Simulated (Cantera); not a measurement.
A closed system holds: 1 mol CHF₃, 0.07 mol H₂, equilibrated at 13.3 mbar.

These are equilibrium values from Cantera (NASA tables, ideal gas, pure condensed phases), not measurements of a reactor. Candidate condensed phases: C, C₆H₆, C₇H₈, C₈H₁₈; 95 gas species. Gases not in the tables: C₂F₆ and larger saturated fluorocarbons. Equilibrium is a limit: real reactors are often held back by kinetics, nucleation or transport. All values below are at 948 K.

Base state: HF 0.710, CF₄ 0.290 (mole fractions); condensed: C(graphite).

What changes in the equilibrium state with this change: CHF₃ replaced by C₂F₆?


| species | before | after |
|---|---|---|
| CF₄ | 0.290 | 0.913 |
| HF | 0.710 | 0.0872 |
| C(graphite), mol | 0.535 | 0.535 |
The feed counts by its element totals alone.
